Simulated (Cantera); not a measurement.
A closed system holds: 1 mol CH₃OH, 1.5 mol H₂, 0.49 mol N₂, equilibrated at 1225 K and 13300 Pa.

Method: chemical equilibrium by Gibbs-energy minimisation in Cantera with the NASA 1993 tables (ideal gas, pure condensed phases). Candidate condensed phases: C, C₆H₆, C₇H₈, C₈H₁₈, H₂O; 136 gas species. Rates play no part.

Base state: H₂ 0.701, CO 0.200, N₂ 0.0983, CH₄ 0.000605, H₂O 0.000522, CO₂ 0.000101, HCN 1.81e-5 (mole fractions); condensed: gas only.

Task: What changes in the equilibrium state with this change: CH₃OH replaced by acetone?

Result: 
```json
[
 {"species": "H₂", "before": "0.701", "after": "0.750"},
 {"species": "CO", "before": "0.200", "after": "0.167"},
 {"species": "N₂", "before": "0.0983", "after": "0.0819"},
 {"species": "CO₂", "before": "0.000101", "after": "4.96e-5"},
 {"species": "CH₄", "before": "0.000605", "after": "0.000985"},
 {"species": "H₂O", "before": "0.000522", "after": "0.000328"},
 {"species": "HCN", "before": "1.81e-5", "after": "2.42e-5"},
 {"species": "C(graphite), mol", "before": "0", "after": "2.00"}
]
```
The feed counts by its element totals alone.
